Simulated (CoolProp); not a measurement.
Properties of CF3OCH3 (HFE-143m) along the isobar 0.89 MPa.

Values from CoolProp's reference Helmholtz-energy equation of state, Akasaka 2012.

```json
[
 {"T (°C)": "12.45", "phase": "liquid", "cv (kJ/(kg K))": "0.9652", "fugacity coefficient": "[?]"},
 {"T (°C)": "23.65", "phase": "liquid", "cv (kJ/(kg K))": "0.9798", "fugacity coefficient": "[?]"},
 {"T (°C)": "34.85", "phase": "liquid", "cv (kJ/(kg K))": "0.9958", "fugacity coefficient": "0.7211"},
 {"T (°C)": "46.05", "phase": "gas", "cv (kJ/(kg K))": "0.9599", "fugacity coefficient": "0.8377"},
 {"T (°C)": "57.25", "phase": "gas", "cv (kJ/(kg K))": "0.9544", "fugacity coefficient": "0.8567"},
 {"T (°C)": "68.45", "phase": "gas", "cv (kJ/(kg K))": "0.9603", "fugacity coefficient": "[?]"},
 {"T (°C)": "79.65", "phase": "gas", "cv (kJ/(kg K))": "[?]", "fugacity coefficient": "0.8866"},
 {"T (°C)": "90.85", "phase": "gas", "cv (kJ/(kg K))": "0.9823", "fugacity coefficient": "0.8985"},
 {"T (°C)": "102.05", "phase": "gas", "cv (kJ/(kg K))": "[?]", "fugacity coefficient": "0.9089"},
 {"T (°C)": "113.25", "phase": "gas", "cv (kJ/(kg K))": "[?]", "fugacity coefficient": "0.9179"},
 {"T (°C)": "124.45", "phase": "gas", "cv (kJ/(kg K))": "1.023", "fugacity coefficient": "0.9259"},
 {"T (°C)": "135.65", "phase": "gas", "cv (kJ/(kg K))": "1.038", "fugacity coefficient": "[?]"},
 {"T (°C)": "146.85", "phase": "gas", "cv (kJ/(kg K))": "1.053", "fugacity coefficient": "0.9392"}
]
```

**Question.** Some entries are withheld; supply them.

**Answer.** 
- 12.45, fugacity coefficient: 0.3990
- 23.65, fugacity coefficient: 0.5450
- 68.45, fugacity coefficient: 0.8728
- 79.65, cv (kJ/(kg K)): 0.9703
- 102.05, cv (kJ/(kg K)): 0.9953
- 113.25, cv (kJ/(kg K)): 1.009
- 135.65, fugacity coefficient: 0.9330
